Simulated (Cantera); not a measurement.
Standard-state values (1 bar) from the NASA 1993 polynomials, evaluated with Cantera. Values are per mole of reaction as written; species without (g) are pure solids or liquids, kept so even where they would boil at 1 bar. ZrN: taken at fixed stoichiometry.

ZrO2 + ZrN ⇌ 2 Zr + NO2(g)

```json
[
 {"T (K)": "300", "ΔH° (kJ)": "[?]", "ΔS° (J/K)": "[?]", "ΔG° (kJ)": "[?]", "log10 K": "[?]", "condensed phases": "ZrO2(monoclinic), ZrN(s), Zr(α)"},
 {"T (K)": "1350", "ΔH° (kJ)": "1487.6", "ΔS° (J/K)": "211.3", "ΔG° (kJ)": "1202.2", "log10 K": "-46.52", "condensed phases": "ZrO2(monoclinic), ZrN(s), Zr(β)"},
 {"T (K)": "1425", "ΔH° (kJ)": "1486.0", "ΔS° (J/K)": "210.2", "ΔG° (kJ)": "1186.5", "log10 K": "-43.49", "condensed phases": "ZrO2(monoclinic), ZrN(s), Zr(β)"},
 {"T (K)": "1500", "ΔH° (kJ)": "1478.6", "ΔS° (J/K)": "205.2", "ΔG° (kJ)": "1170.8", "log10 K": "-40.77", "condensed phases": "ZrO2(tetragonal), ZrN(s), Zr(β)"},
 {"T (K)": "1575", "ΔH° (kJ)": "1477.5", "ΔS° (J/K)": "204.5", "ΔG° (kJ)": "1155.5", "log10 K": "-38.32", "condensed phases": "ZrO2(tetragonal), ZrN(s), Zr(β)"},
 {"T (K)": "1650", "ΔH° (kJ)": "1476.5", "ΔS° (J/K)": "203.8", "ΔG° (kJ)": "1140.1", "log10 K": "-36.09", "condensed phases": "ZrO2(tetragonal), ZrN(s), Zr(β)"},
 {"T (K)": "1725", "ΔH° (kJ)": "1475.5", "ΔS° (J/K)": "203.3", "ΔG° (kJ)": "1124.9", "log10 K": "-34.06", "condensed phases": "ZrO2(tetragonal), ZrN(s), Zr(β)"},
 {"T (K)": "1800", "ΔH° (kJ)": "1474.6", "ΔS° (J/K)": "202.8", "ΔG° (kJ)": "1109.6", "log10 K": "-32.20", "condensed phases": "ZrO2(tetragonal), ZrN(s), Zr(β)"},
 {"T (K)": "1875", "ΔH° (kJ)": "1473.8", "ΔS° (J/K)": "202.3", "ΔG° (kJ)": "1094.5", "log10 K": "-30.49", "condensed phases": "ZrO2(tetragonal), ZrN(s), Zr(β)"},
 {"T (K)": "1950", "ΔH° (kJ)": "[?]", "ΔS° (J/K)": "[?]", "ΔG° (kJ)": "[?]", "log10 K": "[?]", "condensed phases": "ZrO2(tetragonal), ZrN(s), Zr(β)"},
 {"T (K)": "2025", "ΔH° (kJ)": "[?]", "ΔS° (J/K)": "[?]", "ΔG° (kJ)": "[?]", "log10 K": "[?]", "condensed phases": "ZrO2(tetragonal), ZrN(s), Zr(β)"}
]
```

### Question
Complete the blanks.

### Answer

- 300, ΔH° (kJ): 1496.9
- 300, ΔS° (J/K): 228.5
- 300, ΔG° (kJ): 1428.3
- 300, log10 K: -248.69
- 1950, ΔH° (kJ): 1473.1
- 1950, ΔS° (J/K): 202.0
- 1950, ΔG° (kJ): 1079.3
- 1950, log10 K: -28.91
- 2025, ΔH° (kJ): 1472.5
- 2025, ΔS° (J/K): 201.7
- 2025, ΔG° (kJ): 1064.2
- 2025, log10 K: -27.45
